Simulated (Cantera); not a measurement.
An adiabatic, constant-volume homogeneous reactor starts with C2H4 : O2 : N2 = 1 : 2.14 : 5.4 (molar parts), equivalence ratio 1.4, at 1375 K and 5.00 bar.

Cantera simulation using GRI-Mech 3.0 (53 species, 325 reactions); the numbers are that mechanism's predictions, not measurements. GRI-Mech 3.0 was tuned for natural gas; its chemistry of ethylene as a main component is partial and can be far from experiment. Above 3000 K some thermodynamic fits are extrapolated.

**Question.** Predict: time of steepest temperature rise; temperature at 0.200 s; equilibrium temperature; x(O2) at 0.200 s; x(CO) at 0.200 s; x(H2O) at 0.200 s; x(H) at 0.200 s; x(HCO) at 0.200 s.

**Answer.** 
```json
{
  "time_of_steepest_temperature_rise": "20.3 µs",
  "temperature at 0.200 s": "3380 K",
  "equilibrium_temperature": "3380 K",
  "x(O2) at 0.200 s": "0.00763 (gas-phase equilibrium 0.00763)",
  "x(CO) at 0.200 s": "0.157 (gas-phase equilibrium 0.157)",
  "x(H2O) at 0.200 s": "0.123 (gas-phase equilibrium 0.123)",
  "x(H) at 0.200 s": "0.0272 (gas-phase equilibrium 0.0272)",
  "x(HCO) at 0.200 s": "3.27e-6 (gas-phase equilibrium 3.27e-6)"
}
```
